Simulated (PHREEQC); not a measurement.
Dissolve 0.21 mol/kgw NH4Cl, 0.013 mol/kgw Na2CO3 and 5.5e-05 mol/kgw LiCl at 90 °C. Closed to the air; pH follows from the charge balance.

All values are PHREEQC results (ion-association model, wateq4f.dat), not measurements.

Task: Give the saturation index SI = log(IAP/K) of Nahcolite (NaHCO3), Halite (NaCl), before anything precipitates. Which could form?

Result: Nahcolite -3.84; Halite -4.29. All of them are undersaturated. (pH 6.69.)

Carbamate, which ammonia and carbonate form, is missing from the database. Constants without temperature data keep their 25 °C values here.
